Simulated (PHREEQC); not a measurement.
## Alkaline etch or developer

Consider water at 90 °C with 56 mmol/kgw LiOH and 0.18 mmol/kgw Na2SiO3. Closed to the air; pH follows from the charge balance.

All values are PHREEQC results (ion-association model, wateq4f.dat), not measurements.

Question: Give the saturation index SI = log(IAP/K) of SiO2(a) (SiO2), Quartz (SiO2), Chalcedony (SiO2), before anything precipitates. Which could form?

Answer: SiO2(a) -3.59; Quartz -2.67; Chalcedony -2.94. All of them are undersaturated. (pH 11.07.)

At this temperature some constants are extrapolated from 25 °C, and those without enthalpy data are left unchanged.
